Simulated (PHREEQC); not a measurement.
PHREEQC input (ion-association model, phreeqc.dat):

```
SOLUTION 1
  temp 25
  units mol/kgw
  pH 7 charge
  F 0.67178
  N(-3) 0.00076
  Si 0.00017
END
```

Output (species under 1e-10 mol/kgw left out):

```
Initial solution 1.

-----------------------------Solution composition------------------------------

	Elements           Molality       Moles

	F                 6.718e-01   6.718e-01
	N(-3)             7.600e-04   7.600e-04
	Si                1.700e-04   1.700e-04

----------------------------Description of solution----------------------------

                                       pH  =   1.431      Charge balance
                                       pe  =   4.000
    Specific Conductance (µS/cm,  25°C)  = 13901
                        Density (g/cm³)  =   1.00232
                               Volume (L)  =   1.01111
                        Activity of water  =   0.988
                 Ionic strength (mol/kgw)  =   4.406e-02
                       Mass of water (kg)  =   1.000e+00
                 Total alkalinity (eq/kg)  =  -6.710e-01
                       Temperature (°C)  =  25.00
                  Electrical balance (eq)  =  -1.749e-11
 Percent error, 100*(Cat-|An|)/(Cat+|An|)  =  -0.00
                               Iterations  =  11
                                  Total H  = 1.116858e+02
                                  Total O  = 5.550622e+01

----------------------------Distribution of species----------------------------

                                               Log       Log       Log    mole V
   Species          Molality    Activity  Molality  Activity     Gamma  cm³/mol

   H+              4.313e-02   3.704e-02    -1.365    -1.431    -0.066      0.00
   H2O             5.551e+01   9.884e-01     1.744    -0.005     0.000     18.07
F             6.718e-01
   HF              5.969e-01   6.030e-01    -0.224    -0.220     0.004     12.50
   HF2-            3.031e-02   2.511e-02    -1.518    -1.600    -0.082     22.23
   F-              1.324e-02   1.085e-02    -1.878    -1.964    -0.086     -1.15
   SiF6-2          1.700e-04   8.166e-05    -3.770    -4.088    -0.318     43.24
N(-3)         7.600e-04
   NH4+            7.600e-04   6.159e-04    -3.119    -3.211    -0.091     18.10
Si            1.700e-04
   SiF6-2          1.700e-04   8.166e-05    -3.770    -4.088    -0.318     43.24

------------------------------Saturation indices-------------------------------

  Phase               SI** log IAP   log K(298 K,   1 atm)

  Chalcedony      -13.22    -16.77   -3.55  SiO2
  H2(g)           -10.91    -14.01   -3.10  H2
  H2O(g)           -1.51     -0.01    1.50  H2O
  NH3(g)          -12.82    -11.02    1.80  NH3
  O2(g)           -61.47    -64.37   -2.89  O2
  Quartz          -12.79    -16.77   -3.98  SiO2
  SiO2(a)         -14.05    -16.77   -2.71  SiO2

**For a gas, SI = log10(fugacity). Fugacity = pressure * phi / 1 atm.
  For ideal gases, phi = 1.
```

Precipitation was switched off in this run. Complexes and solids missing from the database can't appear. SiF6-2 is the database's only silicon fluoride. Rows of some solids may be left out of the saturation table. The pe isn't typed and stays at its default of 4, so the indices of metals, sulfur and redox gases mean little. The printed conductance leaves out ions that have no diffusion coefficient in the database.
